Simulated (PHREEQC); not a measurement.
PHREEQC input (ion-association model, phreeqc.dat):

```
SOLUTION 1
  temp 25
  units mol/kgw
  pH 7 charge
  S(6) 0.19
  Cl 0.5887
  Fe(3) 0.0029
  Cu(2) 0.29
END
```

Output (species under 1e-08 mol/kgw left out):

```
Initial solution 1.

-----------------------------Solution composition------------------------------

	Elements           Molality       Moles

	Cl                5.887e-01   5.887e-01
	Cu(2)             2.900e-01   2.900e-01
	Fe(3)             2.900e-03   2.900e-03
	S(6)              1.900e-01   1.900e-01

----------------------------Description of solution----------------------------

                                       pH  =   0.717      Charge balance
                                       pe  =   4.000
    Specific Conductance (µS/cm,  25°C)  = 97807
                        Density (g/cm³)  =   1.04323
                               Volume (L)  =   1.01425
                        Activity of water  =   0.979
                 Ionic strength (mol/kgw)  =   9.345e-01
                       Mass of water (kg)  =   1.000e+00
                 Total alkalinity (eq/kg)  =  -3.858e-01
                       Temperature (°C)  =  25.00
                  Electrical balance (eq)  =   3.688e-09
 Percent error, 100*(Cat-|An|)/(Cat+|An|)  =   0.00
                               Iterations  =  16
                                  Total H  = 1.113924e+02
                                  Total O  = 5.626622e+01

----------------------------Distribution of species----------------------------

                                               Log       Log       Log    mole V
   Species          Molality    Activity  Molality  Activity     Gamma  cm³/mol

   H+              2.573e-01   1.917e-01    -0.589    -0.717    -0.128      0.00
   H2O             5.551e+01   9.792e-01     1.744    -0.009     0.000     18.07
Cl            5.887e-01
   Cl-             5.206e-01   3.187e-01    -0.284    -0.497    -0.213     18.92
   CuCl+           5.739e-02   3.481e-02    -1.241    -1.458    -0.217      2.27
   CuCl2           4.804e-03   5.957e-03    -2.318    -2.225     0.093     31.02
   FeCl+2          6.121e-04   1.058e-04    -3.213    -3.975    -0.762     (0)
   FeCl2+          2.336e-04   1.507e-04    -3.631    -3.822    -0.191     (0)
   CuCl3-          1.111e-05   6.735e-06    -4.954    -5.172    -0.217     (0)
   FeCl3           3.872e-06   4.801e-06    -5.412    -5.319     0.093     (0)
   CuCl4-2         6.220e-08   1.076e-08    -7.206    -7.968    -0.762     (0)
Cu(2)         2.900e-01
   Cu+2            1.937e-01   4.058e-02    -0.713    -1.392    -0.679    -25.15
   CuCl+           5.739e-02   3.481e-02    -1.241    -1.458    -0.217      2.27
   CuSO4           3.407e-02   4.225e-02    -1.468    -1.374     0.093     13.09
   CuCl2           4.804e-03   5.957e-03    -2.318    -2.225     0.093     31.02
   CuCl3-          1.111e-05   6.735e-06    -4.954    -5.172    -0.217     (0)
   CuCl4-2         6.220e-08   1.076e-08    -7.206    -7.968    -0.762     (0)
Fe(3)         2.900e-03
   FeSO4+          9.536e-04   6.149e-04    -3.021    -3.211    -0.191     (0)
   FeHSO4+2        8.514e-04   3.157e-04    -3.070    -3.501    -0.431     (0)
   FeCl+2          6.121e-04   1.058e-04    -3.213    -3.975    -0.762     (0)
   FeCl2+          2.336e-04   1.507e-04    -3.631    -3.822    -0.191     (0)
   Fe+3            1.554e-04   1.100e-05    -3.808    -4.959    -1.150     (0)
   Fe(SO4)2-       8.791e-05   6.860e-05    -4.056    -4.164    -0.108     (0)
   FeCl3           3.872e-06   4.801e-06    -5.412    -5.319     0.093     (0)
   FeOH+2          2.097e-06   3.627e-07    -5.678    -6.441    -0.762     (0)
S(6)          1.900e-01
   HSO4-           1.218e-01   9.506e-02    -0.914    -1.022    -0.108     41.08
   CuSO4           3.407e-02   4.225e-02    -1.468    -1.374     0.093     13.09
   SO4-2           3.214e-02   5.099e-03    -1.493    -2.293    -0.799     18.04
   FeSO4+          9.536e-04   6.149e-04    -3.021    -3.211    -0.191     (0)
   FeHSO4+2        8.514e-04   3.157e-04    -3.070    -3.501    -0.431     (0)
   Fe(SO4)2-       8.791e-05   6.860e-05    -4.056    -4.164    -0.108     (0)

------------------------------Saturation indices-------------------------------

  Phase               SI** log IAP   log K(298 K,   1 atm)

  Fe(OH)3(a)       -7.73     -2.83    4.89  Fe(OH)3
  Goethite         -1.83     -2.83   -1.00  FeOOH
  H2(g)            -9.48    -12.58   -3.10  H2
  H2O(g)           -1.51     -0.01    1.50  H2O
  Hematite         -1.63     -5.64   -4.01  Fe2O3
  O2(g)           -64.34    -67.23   -2.89  O2

**For a gas, SI = log10(fugacity). Fugacity = pressure * phi / 1 atm.
  For ideal gases, phi = 1.
```

No solid was allowed to form. Caution: at this ionic strength the ion-association model is outside its range; a Pitzer model would be the better tool where its parameters exist. Rows of some solids may be left out of the saturation table. The pe isn't typed and stays at its default of 4, so the indices of metals, sulfur and redox gases mean little. The printed conductance leaves out ions that have no diffusion coefficient in the database.
